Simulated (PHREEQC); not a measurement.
Predominance of Ag at 25 °C: total Ag 0.0003 mol/kgw, in an inert sodium salt; pH is set by adding NaOH or an inert acid, and the ionic strength runs from 0.011 to 0.15 mol/kgw over the map. No CO2 enters from the air. The second axis is pe, inside the stability field of water, with full redox equilibrium. Solids allowed: Ag2O, AgMetal. Others were left out.  Each point names the form that holds most of the Ag.

All values are PHREEQC results (ion-association model, wateq4f.dat), not measurements.

Q: At pe = 7, how does the predominant form change with pH (grid from 1 to 13, step 1)?

A: AgMetal (solid) at pH 1 to 12; Ag2O (solid) at pH 13.

Phases and species missing from the database can't appear, and slow reactions may keep a real system off this map.
